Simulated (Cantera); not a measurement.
# Equilibrium for silicon carbide growth: SiHCl3 + C2H2 + H2

Charge: 1 mol SiHCl3, 1.3 mol C2H2, 3.1 mol H2.

Method: chemical equilibrium by Gibbs-energy minimisation in Cantera with the NASA 1993 tables (ideal gas, pure condensed phases). Candidate condensed phases: C, C6H6, C7H8, C8H18, Si, SiC; 109 gas species. The tables' values for SiCl3 are old estimates. Equilibrium is a limit: real reactors are often held back by kinetics, nucleation or transport.

Stable condensed phases:

```
T in K \ P in Pa
            100    240    560   1300   3200   7500  18000  42000 100000
   2473       A      A      A      A      B      B      B      B      B
   2423       A      A      A      B      B      B      B      B      B
   2373       A      A      B      B      B      B      B      B      B
   2323       A      A      B      B      B      B      B      B      B
   2273       A      B      B      B      B      B      B      B      B
   2223       B      B      B      B      B      B      B      B      B
   2173       B      B      B      B      B      B      B      B      B
   2123       B      B      B      B      B      B      B      B      B
   2073       B      B      B      B      B      B      B      B      B
   2023       B      B      B      B      B      B      B      B      B
   1973       B      B      B      B      B      B      B      B      B
   1923       B      B      B      B      B      B      B      B      B
   1873       B      B      B      B      B      B      B      B      B
   1823       B      B      B      B      B      B      B      B      B
```

A: C; B: C + SiC.
